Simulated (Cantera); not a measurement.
An adiabatic, constant-volume homogeneous reactor starts with C₃H₈ : O₂ : N₂ : CO₂ = 1 : 4.17 : 17.5 : 2.6 (molar parts), equivalence ratio 1.2, at 950 K and 0.330 bar. Integrator tolerance rtol = 1e-08.

Model: GRI-Mech 3.0 (53 species, 325 reactions), integrated in Cantera. GRI-Mech 3.0 was tuned for natural gas; its chemistry of propane as a main component is partial and can be far from experiment. Below about 1000 K GRI-Mech 3.0 lacks low-temperature oxidation paths.

**Question.** What does this change do: initial temperature 950 to 1623 K?

**Answer.** 
```json
[
 {"quantity": "temperature at 0.100 s", "before": "950 K", "after": "2706 K"},
 {"quantity": "equilibrium temperature", "before": "2517 K", "after": "2706 K"},
 {"quantity": "x(C₃H₈) at 0.100 s", "before": "0.0395 (gas-phase equilibrium <1e-12)", "after": "<1e-12 (gas-phase equilibrium <1e-12)"},
 {"quantity": "x(O₂) at 0.100 s", "before": "0.165 (gas-phase equilibrium 0.00640)", "after": "0.0180 (gas-phase equilibrium 0.0180)"},
 {"quantity": "x(CO₂) at 0.100 s", "before": "0.103 (gas-phase equilibrium 0.134)", "after": "0.101 (gas-phase equilibrium 0.101)"},
 {"quantity": "x(CH₂) at 0.100 s", "before": "<1e-12 (gas-phase equilibrium <1e-12)", "after": "<1e-12 (gas-phase equilibrium <1e-12)"},
 {"quantity": "x(C₂H₆) at 0.100 s", "before": "2.40e-6 (gas-phase equilibrium <1e-12)", "after": "<1e-12 (gas-phase equilibrium <1e-12)"},
 {"quantity": "x(H₂O₂) at 0.100 s", "before": "5.80e-7 (gas-phase equilibrium 7.39e-8)", "after": "1.25e-7 (gas-phase equilibrium 1.25e-7)"},
 {"quantity": "x(CH₂O) at 0.100 s", "before": "4.67e-6 (gas-phase equilibrium 2.86e-10)", "after": "3.85e-10 (gas-phase equilibrium 3.85e-10)"},
 {"quantity": "time of steepest temperature rise", "before": "not reached", "after": "79.1 µs"}
]
```

**Question.** What does this change do: initial temperature 950 to 1200 K?

**Answer.** 
| quantity | before | after |
|---|---|---|
| temperature at 0.100 s | 950 K | 2594 K |
| equilibrium temperature | 2517 K | 2594 K |
| x(C₃H₈) at 0.100 s | 0.0395 (gas-phase equilibrium <1e-12) | <1e-12 (gas-phase equilibrium <1e-12) |
| x(O₂) at 0.100 s | 0.165 (gas-phase equilibrium 0.00640) | 0.0107 (gas-phase equilibrium 0.0107) |
| x(CO₂) at 0.100 s | 0.103 (gas-phase equilibrium 0.134) | 0.122 (gas-phase equilibrium 0.122) |
| x(CH₂) at 0.100 s | <1e-12 (gas-phase equilibrium <1e-12) | <1e-12 (gas-phase equilibrium <1e-12) |
| x(C₂H₆) at 0.100 s | 2.40e-6 (gas-phase equilibrium <1e-12) | <1e-12 (gas-phase equilibrium <1e-12) |
| x(H₂O₂) at 0.100 s | 5.80e-7 (gas-phase equilibrium 7.39e-8) | 9.69e-8 (gas-phase equilibrium 9.69e-8) |
| x(CH₂O) at 0.100 s | 4.67e-6 (gas-phase equilibrium 2.86e-10) | 3.14e-10 (gas-phase equilibrium 3.14e-10) |
| time of steepest temperature rise | not reached | 11.6 ms |
